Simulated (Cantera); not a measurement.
Adiabatic ignition

An adiabatic, constant-volume homogeneous reactor starts with C2H4 : O2 : N2 = 1 : 2.73 : 10.3 (molar parts), at 1525 K and 20.0 bar.

Detailed kinetics in Cantera: GRI-Mech 3.0 (53 species, 325 reactions). GRI-Mech 3.0 was tuned for natural gas; its chemistry of ethylene as a main component is partial and can be far from experiment. The pressure lies above the range GRI-Mech 3.0 was tuned for (to about 10 atm). Above 3000 K some thermodynamic fits are extrapolated.

```
t (s)     T (K)  P (bar)  x C2H4    x O2     x CH4    x HCO  x CH2CO    x H2
--------  -----  -------  ------  ------  --------  -------  -------  ------
4.00e-6    3307     46.2  <1e-12  0.0199  1.14e-12  1.62e-6   <1e-12  0.0159
1.59e-5    3332     46.4  <1e-12  0.0138  1.56e-12  1.43e-6   <1e-12  0.0161
6.33e-5    3328     46.4  <1e-12  0.0133  1.61e-12  1.43e-6   <1e-12  0.0162
0.000252   3328     46.4  <1e-12  0.0133  1.61e-12  1.43e-6   <1e-12  0.0162
0.00100    3328     46.4  <1e-12  0.0133  1.61e-12  1.43e-6   <1e-12  0.0162
0.00399    3328     46.4  <1e-12  0.0133  1.61e-12  1.43e-6   <1e-12  0.0162
0.0159     3328     46.4  <1e-12  0.0133  1.61e-12  1.43e-6   <1e-12  0.0162
0.0632     3328     46.4  <1e-12  0.0133  1.61e-12  1.43e-6   <1e-12  0.0162
0.251      3328     46.4  <1e-12  0.0133  1.61e-12  1.43e-6   <1e-12  0.0162
1.00       3328     46.4  <1e-12  0.0133  1.61e-12  1.43e-6   <1e-12  0.0162
```
x: mole fraction; the columns are a selection and need not sum to one.

- time of steepest temperature rise: 3.47 µs
- temperature at 1.00 s: 3328 K
- equilibrium temperature: 3328 K
- x(C2H4) at 1.00 s: <1e-12 (gas-phase equilibrium <1e-12)
- x(O2) at 1.00 s: 0.0133 (gas-phase equilibrium 0.0133)
- x(CH4) at 1.00 s: 1.61e-12 (gas-phase equilibrium 2.00e-12)
